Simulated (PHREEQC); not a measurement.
Part of a PHREEQC output (ion-association model, wateq4f.dat) (species under 1e-09 mol/kgw left out):

```
Initial solution 1.

-----------------------------Solution composition------------------------------

	Elements           Molality       Moles

	Cl                1.600e-03   1.600e-03
	Fe(3)             1.280e-04   1.280e-04
	Li                1.600e-03   1.600e-03
	S(6)              3.592e-03   3.592e-03

----------------------------Description of solution----------------------------

                                       pH  =   2.273      Charge balance
                                       pe  =   4.000
                        Activity of water  =   1.000
                 Ionic strength (mol/kgw)  =   1.015e-02
                       Mass of water (kg)  =   1.000e+00
                 Total alkalinity (eq/kg)  =  -7.056e-03
                       Temperature (°C)  =  25.00
                  Electrical balance (eq)  =   2.442e-15
 Percent error, 100*(Cat-|An|)/(Cat+|An|)  =   0.00
                               Iterations  =  13
                                  Total H  = 1.110193e+02
                                  Total O  = 5.552059e+01

----------------------------Distribution of species----------------------------

                                               Log       Log       Log    mole V
   Species          Molality    Activity  Molality  Activity     Gamma  cm³/mol

   H+              5.847e-03   5.338e-03    -2.233    -2.273    -0.040      0.00
   H2O             5.551e+01   9.998e-01     1.744    -0.000     0.000     18.07
Cl            1.600e-03
   Cl-             1.600e-03   1.439e-03    -2.796    -2.842    -0.046     (0)
   FeCl+2          3.256e-07   2.169e-07    -6.487    -6.664    -0.176     (0)
   FeCl2+          1.547e-09   1.395e-09    -8.810    -8.856    -0.045     (0)
Fe(3)         1.280e-04
   FeSO4+          1.012e-04   9.140e-05    -3.995    -4.039    -0.044     (0)
   Fe+3            1.134e-05   4.991e-06    -4.946    -5.302    -0.356     (0)
   FeOH+2          9.059e-06   6.036e-06    -5.043    -5.219    -0.176     (0)
   Fe(SO4)2-       3.705e-06   3.340e-06    -5.431    -5.476    -0.045     (0)
   FeHSO4+2        1.980e-06   1.306e-06    -5.703    -5.884    -0.180     (0)
   Fe(OH)2+        4.139e-07   3.744e-07    -6.383    -6.427    -0.044     (0)
   FeCl+2          3.256e-07   2.169e-07    -6.487    -6.664    -0.176     (0)
   Fe2(OH)2+4      5.170e-09   9.806e-10    -8.287    -9.009    -0.722     (0)
   FeCl2+          1.547e-09   1.395e-09    -8.810    -8.856    -0.045     (0)
Li            1.600e-03
   Li+             1.588e-03   1.439e-03    -2.799    -2.842    -0.043     (0)
   LiSO4-          1.161e-05   1.049e-05    -4.935    -4.979    -0.044     (0)
S(6)          3.592e-03
   SO4-2           2.509e-03   1.670e-03    -2.600    -2.777    -0.177     (0)
   HSO4-           9.608e-04   8.668e-04    -3.017    -3.062    -0.045     (0)
   FeSO4+          1.012e-04   9.140e-05    -3.995    -4.039    -0.044     (0)
   LiSO4-          1.161e-05   1.049e-05    -4.935    -4.979    -0.044     (0)
   Fe(SO4)2-       3.705e-06   3.340e-06    -5.431    -5.476    -0.045     (0)
   FeHSO4+2        1.980e-06   1.306e-06    -5.703    -5.884    -0.180     (0)

------------------------------Saturation indices-------------------------------

  Phase               SI** log IAP   log K(298 K,   1 atm)

  Fe(OH)2.7Cl.3     3.02     -0.02   -3.04  Fe(OH)2.7Cl0.3
  Fe(OH)3(a)       -3.38      1.52    4.89  Fe(OH)3
  Goethite          2.52      1.52   -1.00  FeOOH
  H2(g)           -12.55    -15.70   -3.15  H2
  H2O(g)           -1.51     -0.00    1.51  H2O
  Hematite          7.04      3.03   -4.01  Fe2O3
  JarositeH        -4.71    -10.10   -5.39  (H3O)Fe3(SO4)2(OH)6
  Maghemite        -3.35      3.03    6.39  Fe2O3
  O2(g)           -58.10    -60.99   -2.89  O2

**For a gas, SI = log10(fugacity). Fugacity = pressure * phi / 1 atm.
  For ideal gases, phi = 1.
```

What share of the Fe does its main species hold, and what mean charge does dissolved Fe carry?

FeSO4+ holds 79 % of the Fe; over all its species the charge per Fe is 1.21.

No solid was allowed to form. Examples of supersaturated solids here: Hematite (slow to form), Goethite (slow to form). Others may be too. Rows of some solids may be left out of the saturation table. The pe isn't typed and stays at its default of 4, so the indices of metals, sulfur and redox gases mean little.
